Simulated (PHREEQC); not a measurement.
Model water analysis in mmol/kgw, 25 °C, pH 5.77, pe -0.7:

| constituent | mmol/kgw |
|---|---|
| Na | 0.00703 |
| K | 0.00032 |
| Ca | 0.0025 |
| Mg | 0.00542 |
| Cl | 0.00383 |
| S(6) | 0.00391 |
| Alkalinity (meq/kgw) | 0.0106 |
| Mn(2) | 4.43e-05 |
| B | 0.00063 |
| Ba | 8.44e-06 |
| Si | 0.000214 |
| N(-3) | 8.45e-06 |
| Fe(2) | 3.63e-06 |

Valence states are taken as typed.

Model: ion-association model, phreeqc.dat, run in PHREEQC.

Each row changes one thing in this solution. This is a speciation only: nothing precipitates in the calculation.

```
case                                             CO2 (mol/kgw)  HCO3- (mol/kgw)  MgSO4 (mol/kgw)  CaSO4 (mol/kgw)  MgHCO3+ (mol/kgw)  HSO4- (mol/kgw)  SI of Quartz (SiO2)  SI of Barite (BaSO4)
-----------------------------------------------  -------------  ---------------  ---------------  ---------------  -----------------  ---------------  -------------------  --------------------
as made                                                4.67e-5          1.23e-5          4.68e-9          1.64e-9           7.58e-10         6.31e-10                -2.69                 -3.66
all concentrations times 2 at the same typed pH        8.66e-5          2.29e-5          1.82e-8          6.40e-9            2.78e-9          1.25e-9                -2.39                 -3.07
pH from 5.77 to 6.07 at the same alkalinity            2.18e-5          1.14e-5          4.69e-9          1.64e-9           7.05e-10         3.16e-10                -2.69                 -3.66
N(-3) from 8.45e-06 to 2.53e-05 mmol/kgw               4.67e-5          1.23e-5          4.68e-9          1.64e-9           7.58e-10         6.31e-10                -2.69                 -3.66
```
